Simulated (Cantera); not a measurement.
What does this Cantera script print?

```python
import numpy as np
import cantera as ct

gas_names = """
    N2O H2O NH3
""".split()
cond_names = """
    NbO(s) NbO(L) Nb2O5(s) Nb2O5(L)
""".split()


def load(file, names, dense=False):
    # The tables refer to 1 bar. Condensed volumes are neglected.
    table = {s.name: s for s in ct.Species.list_from_file(file)}
    out = []
    for n in names:
        d = dict(table[n].input_data)
        d["thermo"] = dict(d["thermo"], **{"reference-pressure": 1e5})
        if dense:
            d["equation-of-state"] = {"model": "constant-volume", "density": "1e6 g/cm^3"}
        out.append(ct.Species.from_dict(d))
    return out


species = {s.name: s for s in load("nasa_gas.yaml", gas_names) + load("nasa_condensed.yaml", cond_names)}
# Each term lists the table entries of one substance; the one whose range holds T is used.
reactions = {
    '8 NbO + 3 N2O(g) + 9 H2O(g) = 4 Nb2O5 + 6 NH3(g)':
        [(-8, ['NbO(s)', 'NbO(L)']), (-3, ['N2O']), (-9, ['H2O']), (4, ['Nb2O5(s)', 'Nb2O5(L)']), (6, ['NH3'])],
}


def pick(names, T):
    return next(species[n] for n in names if species[n].thermo.min_temp <= T <= species[n].thermo.max_temp)


results = []
for label, terms in reactions.items():
    print(label)
    print("     T/K   dH/kJ  dS/(J/K)   dG/kJ   log10 K")
    for T in [1823, 1923, 2023, 2123, 2223, 2323, 2423, 2523, 2623, 2723, 2823]:
        used = [(nu, pick(names, T)) for nu, names in terms]
        dH = sum(nu * s.thermo.h(T) for nu, s in used) / 1e6
        dS = sum(nu * s.thermo.s(T) for nu, s in used) / 1e3
        dG = dH - T * dS / 1e3
        logK = -dG * 1e6 / (ct.gas_constant * T * np.log(10))
        results.append((label, T, dH, dS, dG, logK, [s.name for _, s in used]))
        print(f"{T:8g} {dH:8.1f} {dS:8.1f} {dG:8.1f} {logK:8.2f}")
```

Result:

```
8 NbO + 3 N2O(g) + 9 H2O(g) = 4 Nb2O5 + 6 NH3(g)
     T/K   dH/kJ  dS/(J/K)   dG/kJ   log10 K
    1823  -2055.8   -676.0   -823.5    23.60
    1923  -2027.9   -661.1   -756.7    20.55
    2023  -2000.9   -647.4   -691.3    17.85
    2123  -1974.7   -634.7   -627.2    15.43
    2223  -2632.3   -932.1   -560.3    13.16
    2323  -2607.6   -921.2   -467.6    10.51
    2423  -2583.0   -910.9   -376.0     8.11
    2523  -2558.6   -901.0   -285.4     5.91
    2623  -2534.3   -891.5   -195.8     3.90
    2723  -2510.1   -882.5   -107.1     2.05
    2823  -2486.0   -873.8    -19.3     0.36
```

Cantera with NASA thermochemical tables; ideal gases at 1 bar, condensed phases pure. NbO: taken at fixed stoichiometry. Condensed species are held in their standard states even where they would react or evaporate.
